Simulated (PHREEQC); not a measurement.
Synthetic water in mg/kgw, 45 °C, pH 6.52: Na 6070; K 860; Ca 442; Mg 2600; Cl 17100; S(6) as SO4 2820; Alkalinity as HCO3 43.3; B 0.82; Ba 2.75; Sr 75.2.

Valence states are taken as typed.

All values are PHREEQC results (Pitzer model, pitzer.dat), not measurements.

Q: The ionic strength comes out as 0.681 mol/kgw. What activity coefficients do Na+, SO4-2, CO3-2, K+, Ba+2 get?

A: Na+ 0.71, SO4-2 0.078, CO3-2 0.063, K+ 0.66, Ba+2 0.18. Single-ion values are on the MacInnes scale.

No solid was allowed to form. Examples of supersaturated solids here: Barite, Celestite. Others may be too. At this temperature some constants are extrapolated from 25 °C, and those without enthalpy data are left unchanged.
